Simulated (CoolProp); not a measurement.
Saturation properties of CF3OCH3 (HFE-143m) (Tc = 104.8 °C, pc = 3.645 MPa, ω = 0.289).

Computed with CoolProp (reference Helmholtz-energy equation of state, Akasaka 2012).

| T (°C) | p (MPa) | liquid density (kg/m³) | vapour density (kg/m³) | enthalpy of vaporisation (kJ/kg) | liquid cp (kJ/(kg K)) |
|---|---|---|---|---|---|
| 25.05 | 0.5751 | 1092 | 27.49 | 177.8 | 1.475 |
| 29.15 | 0.6473 | 1078 | 30.97 | 174.2 | ? |
| 33.25 | 0.7260 | 1064 | 34.83 | 170.4 | 1.509 |
| 37.35 | 0.8116 | ? | 39.09 | 166.5 | 1.529 |
| 41.45 | 0.9046 | 1034 | 43.79 | 162.4 | 1.550 |
| 45.55 | 1.005 | 1018 | 49.00 | 158.1 | 1.574 |
| 49.65 | 1.114 | 1002 | 54.76 | 153.7 | 1.601 |
| 53.75 | 1.232 | 984.9 | 61.14 | 149.0 | 1.632 |
| 57.85 | 1.358 | 967.2 | 68.23 | 144.1 | 1.666 |
| 61.95 | 1.494 | 948.6 | 76.14 | 139.0 | 1.706 |
| 66.05 | 1.640 | ? | 84.99 | 133.5 | 1.754 |
| 70.15 | 1.796 | 908.1 | ? | 127.7 | 1.810 |
| 74.25 | 1.963 | 885.9 | 106.2 | 121.4 | 1.879 |

Task: Fill in the missing entries.

Result: 
- 29.15, liquid cp (kJ/(kg K)): 1.491
- 37.35, liquid density (kg/m³): 1049
- 66.05, liquid density (kg/m³): 928.9
- 70.15, vapour density (kg/m³): 94.95

It boils at -23.6 °C under 1 atm.
